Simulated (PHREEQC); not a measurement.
Part of a PHREEQC output (ion-association model, phreeqc.dat) (species under 1e-09 mol/kgw left out):

```
Initial solution 1.

-----------------------------Solution composition------------------------------

	Elements           Molality       Moles

	Mg                2.150e-02   2.150e-02
	S(6)              2.150e-02   2.150e-02

----------------------------Description of solution----------------------------

                                       pH  =   6.838      Charge balance
                                       pe  =   4.000
    Specific Conductance (µS/cm,  25°C)  = 2608
                        Density (g/cm³)  =   0.99965
                               Volume (L)  =   1.00294
                        Activity of water  =   0.999
                 Ionic strength (mol/kgw)  =   5.185e-02
                       Mass of water (kg)  =   1.000e+00
                 Total alkalinity (eq/kg)  =   5.070e-16
                       Temperature (°C)  =  25.00
                  Electrical balance (eq)  =   8.537e-11
 Percent error, 100*(Cat-|An|)/(Cat+|An|)  =   0.00
                               Iterations  =   5
                                  Total H  = 1.110124e+02
                                  Total O  = 5.559222e+01

----------------------------Distribution of species----------------------------

                                               Log       Log       Log    mole V
   Species          Molality    Activity  Molality  Activity     Gamma  cm³/mol

   H+              1.703e-07   1.452e-07    -6.769    -6.838    -0.069      0.00
   OH-             8.614e-08   6.969e-08    -7.065    -7.157    -0.092     -3.87
   H2O             5.551e+01   9.994e-01     1.744    -0.000     0.000     18.07
Mg            2.150e-02
   Mg+2            1.296e-02   6.222e-03    -1.887    -2.206    -0.319    -21.31
   MgSO4           8.537e-03   8.639e-03    -2.069    -2.064     0.005      5.84
   MgOH+           1.862e-07   1.555e-07    -6.730    -6.808    -0.078     (0)
S(6)          2.150e-02
   SO4-2           1.296e-02   5.923e-03    -1.887    -2.227    -0.340     15.25
   MgSO4           8.537e-03   8.639e-03    -2.069    -2.064     0.005      5.84
   HSO4-           1.020e-07   8.359e-08    -6.991    -7.078    -0.087     40.46

------------------------------Saturation indices-------------------------------

  Phase               SI** log IAP   log K(298 K,   1 atm)

  H2(g)           -21.73    -24.83   -3.10  H2
  H2O(g)           -1.50     -0.00    1.50  H2O
  O2(g)           -39.84    -42.73   -2.89  O2

**For a gas, SI = log10(fugacity). Fugacity = pressure * phi / 1 atm.
  For ideal gases, phi = 1.
```

### Question
What share of the S does its main species hold, and what mean charge does dissolved S carry?

### Answer
SO4-2 holds 60 % of the S; over all its species the charge per S is -1.21.

No solid was allowed to form. Rows of some solids may be left out of the saturation table. The pe isn't typed and stays at its default of 4, so the indices of metals, sulfur and redox gases mean little.
